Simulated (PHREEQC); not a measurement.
Part of a PHREEQC output (ion-association model, phreeqc.dat) (species under 1e-09 mol/kgw left out):

```
Initial solution 1.

-----------------------------Solution composition------------------------------

	Elements           Molality       Moles

	Cl                4.600e-04   4.600e-04
	N(5)              2.800e-02   2.800e-02
	Na                2.800e-02   2.800e-02
	Pb                2.300e-04   2.300e-04

----------------------------Description of solution----------------------------

                                       pH  =   5.850      Charge balance
                                       pe  =   4.000
    Specific Conductance (µS/cm,  56°C)  = 5513
                        Density (g/cm³)  =   0.98675
                               Volume (L)  =   1.01591
                        Activity of water  =   0.999
                 Ionic strength (mol/kgw)  =   2.860e-02
                       Mass of water (kg)  =   1.000e+00
                 Total alkalinity (eq/kg)  =   1.978e-18
                       Temperature (°C)  =  56.00
                  Electrical balance (eq)  =  -6.086e-18
 Percent error, 100*(Cat-|An|)/(Cat+|An|)  =  -0.00
                               Iterations  =   6
                                  Total H  = 1.110124e+02
                                  Total O  = 5.559022e+01

----------------------------Distribution of species----------------------------

                                               Log       Log       Log    mole V
   Species          Molality    Activity  Molality  Activity     Gamma  cm³/mol

   H+              1.624e-06   1.412e-06    -5.789    -5.850    -0.061      0.00
   OH-             6.533e-08   5.479e-08    -7.185    -7.261    -0.076     -3.67
   H2O             5.551e+01   9.990e-01     1.744    -0.000     0.000     18.29
Cl            4.600e-04
   Cl-             4.566e-04   3.837e-04    -3.340    -3.416    -0.075     18.31
   PbCl+           3.433e-06   2.897e-06    -5.464    -5.538    -0.074      8.83
   PbCl2           1.036e-09   1.043e-09    -8.985    -8.982     0.003     36.72
N(5)          2.800e-02
   NO3-            2.796e-02   2.335e-02    -1.553    -1.632    -0.078     31.59
   PbNO3+          3.868e-05   3.265e-05    -4.412    -4.486    -0.074     (0)
Na            2.800e-02
   Na+             2.800e-02   2.372e-02    -1.553    -1.625    -0.072     -0.18
Pb            2.300e-04
   Pb+2            1.863e-04   9.454e-05    -3.730    -4.024    -0.295    -15.57
   PbNO3+          3.868e-05   3.265e-05    -4.412    -4.486    -0.074     (0)
   PbCl+           3.433e-06   2.897e-06    -5.464    -5.538    -0.074      8.83
   PbOH+           1.545e-06   1.304e-06    -5.811    -5.885    -0.074     (0)
   Pb2OH+3         1.270e-08   2.760e-09    -7.896    -8.559    -0.663     (0)
   PbCl2           1.036e-09   1.043e-09    -8.985    -8.982     0.003     36.72

------------------------------Saturation indices-------------------------------

  Phase               SI** log IAP   log K(329 K,   1 atm)

  H2(g)           -19.83    -22.97   -3.14  H2
  H2O(g)           -0.79     -0.00    0.79  H2O
  Halite           -6.63     -5.04    1.59  NaCl
  O2(g)           -34.32    -37.38   -3.05  O2
  Pb(OH)2           0.49      7.68    7.18  Pb(OH)2

**For a gas, SI = log10(fugacity). Fugacity = pressure * phi / 1 atm.
  For ideal gases, phi = 1.
```

Question: What share of the Pb does its main species hold, and what mean charge does dissolved Pb carry?

Answer: Pb+2 holds 81 % of the Pb; over all its species the charge per Pb is 1.81.

This is a speciation only: nothing precipitates in the calculation. Saturation is exceeded, for instance for Pb(OH)2; the values hold only as long as no solid forms. Away from 25 °C the constants follow the database's enthalpies or fits; those with neither stay at their 25 °C values. Rows of some solids may be left out of the saturation table. The pe isn't typed and stays at its default of 4, so the indices of metals, sulfur and redox gases mean little. Solids whose constants lack an enthalpy keep their 25 °C log K in the table.
